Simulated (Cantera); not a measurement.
Predominance diagram of Mg at 1600 K against the partial pressures of O₂ and Cl₂ (log10, bar). Cantera with NASA thermochemical tables; ideal gases at 1 bar, condensed phases pure. Candidates: Mg(l), MgCl₂(l), MgO(s). Only these pure phases compete in this equilibrium. Not in the tables: oxide halides.

Q: Which phase is stable at these pairs, and which metal-bearing vapour leads over it? (-1.4, -2); (-11.4, -23); (-5.7, -17); (-1.4, -17); (-17.1, -20); (-7.1, -5); (-15.7, -8)

A: 
```tsv
log p(O₂)	log p(Cl₂)	phase	chief vapour	log p (bar)
-1.4	-2	MgO(s)	MgCl₂	-1.6
-11.4	-23	MgO(s)	Mg	-7.4
-5.7	-17	MgO(s)	Mg	-10.3
-1.4	-17	MgO(s)	MgO	-12.0
-17.1	-20	MgO(s)	Mg	-4.6
-7.1	-5	MgO(s)	MgCl₂	-1.8
-15.7	-8	MgO(s)	MgCl₂	-0.5
```
